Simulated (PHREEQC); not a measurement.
Part of a PHREEQC output (ion-association model, phreeqc.dat) (species under 1e-09 mol/kgw left out):

```
Initial solution 1.

-----------------------------Solution composition------------------------------

	Elements           Molality       Moles

	Cl                3.080e-03   3.080e-03
	Cu(2)             4.200e-05   4.200e-05
	Fe(3)             1.600e-04   1.600e-04
	N(5)              8.400e-05   8.400e-05

----------------------------Description of solution----------------------------

                                       pH  =   2.591      Charge balance
                                       pe  =   4.000
    Specific Conductance (µS/cm,  25°C)  = 1143
                        Density (g/cm³)  =   0.99712
                               Volume (L)  =   1.00302
                        Activity of water  =   1.000
                 Ionic strength (mol/kgw)  =   3.454e-03
                       Mass of water (kg)  =   1.000e+00
                 Total alkalinity (eq/kg)  =  -2.920e-03
                       Temperature (°C)  =  25.00
                  Electrical balance (eq)  =   6.204e-17
 Percent error, 100*(Cat-|An|)/(Cat+|An|)  =   0.00
                               Iterations  =  11
                                  Total H  = 1.110153e+02
                                  Total O  = 5.550659e+01

----------------------------Distribution of species----------------------------

                                               Log       Log       Log    mole V
   Species          Molality    Activity  Molality  Activity     Gamma  cm³/mol

   H+              2.717e-03   2.562e-03    -2.566    -2.591    -0.026      0.00
   H2O             5.551e+01   9.999e-01     1.744    -0.000     0.000     18.07
Cl            3.080e-03
   Cl-             3.076e-03   2.885e-03    -2.512    -2.540    -0.028     18.10
   FeCl+2          3.303e-06   2.568e-06    -5.481    -5.590    -0.109     (0)
   CuCl+           2.697e-07   2.530e-07    -6.569    -6.597    -0.028      0.66
   FeCl2+          3.524e-08   3.309e-08    -7.453    -7.480    -0.027     (0)
Cu(2)         4.200e-05
   Cu+2            4.173e-05   3.258e-05    -4.380    -4.487    -0.107    -26.52
   CuCl+           2.697e-07   2.530e-07    -6.569    -6.597    -0.028      0.66
Fe(3)         1.600e-04
   FeOH+2          9.556e-05   7.429e-05    -4.020    -4.129    -0.109     (0)
   Fe+3            5.004e-05   2.948e-05    -4.301    -4.530    -0.230     (0)
   Fe(OH)2+        1.022e-05   9.602e-06    -4.990    -5.018    -0.027     (0)
   FeCl+2          3.303e-06   2.568e-06    -5.481    -5.590    -0.109     (0)
   Fe2(OH)2+4      4.134e-07   1.486e-07    -6.384    -6.828    -0.444     (0)
   FeCl2+          3.524e-08   3.309e-08    -7.453    -7.480    -0.027     (0)
   Fe3(OH)4+5      1.475e-09   2.981e-10    -8.831    -9.526    -0.695     (0)
N(5)          8.400e-05
   NO3-            8.400e-05   7.870e-05    -4.076    -4.104    -0.028     29.52

------------------------------Saturation indices-------------------------------

  Phase               SI** log IAP   log K(298 K,   1 atm)

  Fe(OH)3(a)       -1.65      3.24    4.89  Fe(OH)3
  Goethite          4.24      3.24   -1.00  FeOOH
  H2(g)           -13.23    -16.33   -3.10  H2
  H2O(g)           -1.50     -0.00    1.50  H2O
  Hematite         10.50      6.49   -4.01  Fe2O3
  O2(g)           -56.82    -59.71   -2.89  O2

**For a gas, SI = log10(fugacity). Fugacity = pressure * phi / 1 atm.
  For ideal gases, phi = 1.
```

Task: What share of the Fe does its main species hold, and what mean charge does dissolved Fe carry?

Result: FeOH+2 holds 60 % of the Fe; over all its species the charge per Fe is 2.25.

This is a speciation only: nothing precipitates in the calculation. Saturation is exceeded, for instance for Hematite (slow to form), Goethite (slow to form); the values hold only as long as no solid forms. Species that the database lacks are ignored. Rows of some solids may be left out of the saturation table. The pe isn't typed and stays at its default of 4, so the indices of metals, sulfur and redox gases mean little. The printed conductance leaves out ions that have no diffusion coefficient in the database.
